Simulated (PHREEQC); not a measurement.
Predominance of Ca at 25 °C: total Ca 1e-05 mol/kgw, in an inert sodium salt; pH is set by adding NaOH or an inert acid, and the ionic strength runs from 0.10 to 0.52 mol/kgw over the map. No CO2 enters from the air. The second axis is log10 of total P in mol/kgw; Ca is present as Ca, under 0.21 atm of O2. The run lets Portlandite, Hydroxyapatite precipitate or redissolve, and no other solid.  Each point names the form that holds most of the Ca.

Equilibrium calculation in PHREEQC: ion-association model, wateq4f.dat.

```
log total P | pH from 2 to 12 in steps of 0.62
  -1.2 | a a a a a a a a d d d c c c c c c
  -1.7 | a a a a a a a a a a a b b b c c c
  -2.2 | a a a a a a a a a a a b b b b b b
  -2.7 | a a a a a a a a a a a b b b b b b
  -3.2 | a a a a a a a a a a a a b b b b b
  -3.7 | a a a a a a a a a a a a b b b b b
  -4.2 | a a a a a a a a a a a a a b b b b
  -4.7 | a a a a a a a a a a a a a a b b b
  -5.2 | a a a a a a a a a a a a a a a b b
  -5.7 | a a a a a a a a a a a a a a a a a
  -6.2 | a a a a a a a a a a a a a a a a a
  -6.7 | a a a a a a a a a a a a a a a a a
  -7.2 | a a a a a a a a a a a a a a a a a
```

Key: a = Ca+2, b = Hydroxyapatite (solid), c = CaPO4-, d = CaHPO4 (aq).

Phases and species missing from the database can't appear, and slow reactions may keep a real system off this map. H3PO4, which wateq4f.dat lacks, is added to it with the constant of phreeqc.dat.
